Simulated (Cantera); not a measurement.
Cantera run:

```python
import numpy as np
import cantera as ct

gas_names = """
    C CN CO CO2 C2 CCN CNC C2N2 C2O C3 C3O2 C4 C4N2 C5 N NCO NO NO2 NO3 N2 N2O O O2 O3 Si SiC SiC2 SiN
    SiO SiO2 Si2 Si2C Si2N Si3
""".split()
cond_names = """
    C(gr) Si(cr) Si(L) SiC(b) SiO2(Lqz) SiO2(hqz) SiO2(L) Si2N2O(s) Si3N4(a)
""".split()


def load(file, names, dense=False):
    # The tables refer to 1 bar. Condensed volumes are neglected.
    table = {s.name: s for s in ct.Species.list_from_file(file)}
    out = []
    for n in names:
        d = dict(table[n].input_data)
        d["thermo"] = dict(d["thermo"], **{"reference-pressure": 1e5})
        if dense:
            d["equation-of-state"] = {"model": "constant-volume", "density": "1e6 g/cm^3"}
        out.append(ct.Species.from_dict(d))
    return out


gas = ct.Solution(thermo="ideal-gas", species=load("nasa_gas.yaml", gas_names))
cond = {s.name: ct.Solution(thermo="fixed-stoichiometry", species=[s], name=s.name)
        for s in load("nasa_condensed.yaml", cond_names, dense=True)}
atoms = {
    'Si': {'Si': 1},
    'CO2': {'C': 1, 'O': 2},
    'N2': {'N': 2},
}
top_T = {'C(gr)': 4500, 'SiC(b)': 3050, 'Si2N2O(s)': 2100, 'Si3N4(a)': 2400}  # K; cautious upper limits of use, not melting points


def equilibrate(T, P, feed):
    n = {}
    for name, mol in feed.items():
        for a, k in atoms[name].items():
            n[a] = n.get(a, 0.0) + k * mol
    gas.TPX = T, P, n
    mass = sum(n.values()) * gas.mean_molecular_weight
    gas.equilibrate("TP")
    valid = [c for c in cond.values() if c.min_temp <= T <= top_T.get(c.name, c.max_temp)]
    mix = ct.Mixture([(gas, mass / gas.mean_molecular_weight)] + [(c, 0.0) for c in valid])
    mix.T, mix.P = T, P
    mix.equilibrate("TP", solver="vcs", rtol=1e-11, max_steps=5000)
    return mix


results = []
P = 1000  # Pa
for T in [1223, 1323, 1423, 1523, 1623, 1723, 1823, 1923, 2023, 2123]:
    for m in [0.012, 0.022, 0.039, 0.07, 0.13, 0.23, 0.41, 0.75, 1.3]:
        feed = {'Si': 1, 'CO2': m, 'N2': 1.7}  # mol
        mix = equilibrate(T, P, feed)
        results.append((T, P, feed, dict(zip(mix.species_names, mix.species_moles))))

for T, P, feed, n in results:
    print(f"{T:7g} {feed['CO2']:10.4g}  " + (" + ".join(c for c in cond_names if n.get(c, 0) > 1e-12) or "gas only"))
```

Result:

```
   1223      0.012  C(gr) + Si2N2O(s) + Si3N4(a)
   1223      0.022  C(gr) + Si2N2O(s) + Si3N4(a)
   1223      0.039  C(gr) + Si2N2O(s) + Si3N4(a)
   1223       0.07  C(gr) + Si2N2O(s) + Si3N4(a)
   1223       0.13  C(gr) + Si2N2O(s) + Si3N4(a)
   1223       0.23  C(gr) + Si2N2O(s) + Si3N4(a)
   1223       0.41  C(gr) + Si2N2O(s)
   1223       0.75  C(gr) + SiO2(hqz) + Si2N2O(s)
   1223        1.3  C(gr) + SiO2(hqz) + Si2N2O(s)
   1323      0.012  C(gr) + Si2N2O(s) + Si3N4(a)
   1323      0.022  C(gr) + Si2N2O(s) + Si3N4(a)
   1323      0.039  C(gr) + Si2N2O(s) + Si3N4(a)
   1323       0.07  C(gr) + Si2N2O(s) + Si3N4(a)
   1323       0.13  C(gr) + Si2N2O(s) + Si3N4(a)
   1323       0.23  C(gr) + Si2N2O(s) + Si3N4(a)
   1323       0.41  C(gr) + Si2N2O(s)
   1323       0.75  SiO2(hqz) + Si2N2O(s)
   1323        1.3  SiO2(hqz) + Si2N2O(s)
   1423      0.012  SiC(b) + Si2N2O(s) + Si3N4(a)
   1423      0.022  SiC(b) + Si2N2O(s) + Si3N4(a)
   1423      0.039  SiC(b) + Si2N2O(s) + Si3N4(a)
   1423       0.07  SiC(b) + Si2N2O(s) + Si3N4(a)
   1423       0.13  SiC(b) + Si2N2O(s) + Si3N4(a)
   1423       0.23  C(gr) + SiC(b) + Si2N2O(s)
   1423       0.41  C(gr) + Si2N2O(s)
   1423       0.75  SiO2(hqz) + Si2N2O(s)
   1423        1.3  SiO2(hqz) + Si2N2O(s)
   1523      0.012  SiC(b) + Si2N2O(s) + Si3N4(a)
   1523      0.022  SiC(b) + Si2N2O(s) + Si3N4(a)
   1523      0.039  SiC(b) + Si2N2O(s) + Si3N4(a)
   1523       0.07  SiC(b) + Si2N2O(s) + Si3N4(a)
   1523       0.13  SiC(b) + Si2N2O(s) + Si3N4(a)
   1523       0.23  SiC(b) + Si2N2O(s)
   1523       0.41  C(gr) + Si2N2O(s)
   1523       0.75  SiO2(hqz) + Si2N2O(s)
   1523        1.3  SiO2(hqz) + Si2N2O(s)
   1623      0.012  SiC(b) + Si2N2O(s) + Si3N4(a)
   1623      0.022  SiC(b) + Si2N2O(s) + Si3N4(a)
   1623      0.039  SiC(b) + Si2N2O(s) + Si3N4(a)
   1623       0.07  SiC(b) + Si2N2O(s) + Si3N4(a)
   1623       0.13  SiC(b) + Si2N2O(s) + Si3N4(a)
   1623       0.23  SiC(b) + Si2N2O(s)
   1623       0.41  SiC(b) + Si2N2O(s)
   1623       0.75  SiO2(hqz) + Si2N2O(s)
   1623        1.3  SiO2(hqz) + Si2N2O(s)
   1723      0.012  SiC(b) + Si2N2O(s) + Si3N4(a)
   1723      0.022  SiC(b) + Si2N2O(s) + Si3N4(a)
   1723      0.039  SiC(b) + Si2N2O(s) + Si3N4(a)
   1723       0.07  SiC(b) + Si2N2O(s) + Si3N4(a)
   1723       0.13  SiC(b) + Si2N2O(s) + Si3N4(a)
   1723       0.23  SiC(b) + Si2N2O(s)
   1723       0.41  SiC(b) + Si2N2O(s)
   1723       0.75  Si2N2O(s)
   1723        1.3  SiO2(L)
   1823      0.012  Si(L) + SiC(b)
   1823      0.022  Si(L) + SiC(b)
   1823      0.039  Si(L) + SiC(b)
   1823       0.07  Si(L) + SiC(b) + Si2N2O(s)
   1823       0.13  Si(L) + SiC(b) + Si2N2O(s)
   1823       0.23  SiC(b) + Si2N2O(s)
   1823       0.41  SiC(b) + Si2N2O(s)
   1823       0.75  SiC(b)
   1823        1.3  SiO2(L)
   1923      0.012  Si(L) + SiC(b)
   1923      0.022  Si(L) + SiC(b)
   1923      0.039  Si(L) + SiC(b)
   1923       0.07  Si(L) + SiC(b)
   1923       0.13  Si(L) + SiC(b)
   1923       0.23  Si(L) + SiC(b)
   1923       0.41  Si(L) + SiC(b)
   1923       0.75  SiC(b)
   1923        1.3  SiO2(L)
   2023      0.012  Si(L) + SiC(b)
   2023      0.022  Si(L) + SiC(b)
   2023      0.039  Si(L) + SiC(b)
   2023       0.07  Si(L) + SiC(b)
   2023       0.13  Si(L) + SiC(b)
   2023       0.23  Si(L) + SiC(b)
   2023       0.41  Si(L) + SiC(b)
   2023       0.75  SiC(b)
   2023        1.3  SiO2(L)
   2123      0.012  Si(L) + SiC(b)
   2123      0.022  Si(L) + SiC(b)
   2123      0.039  Si(L) + SiC(b)
   2123       0.07  Si(L) + SiC(b)
   2123       0.13  Si(L) + SiC(b)
   2123       0.23  Si(L) + SiC(b)
   2123       0.41  Si(L) + SiC(b)
   2123       0.75  SiC(b)
   2123        1.3  SiO2(L)
```

These are equilibrium values from Cantera (NASA tables, ideal gas, pure condensed phases), not measurements of a reactor. N2 is the only nitrogen source here; it is nearly inert below about 1500 K, so the nitride shown seldom forms there in practice. Mutual solubility and eutectic melting of coexisting phases are not modelled. The tables hold silica as quartz up to 1696 K and as liquid above; real silica turns to tridymite and cristobalite and melts near 1996 K.
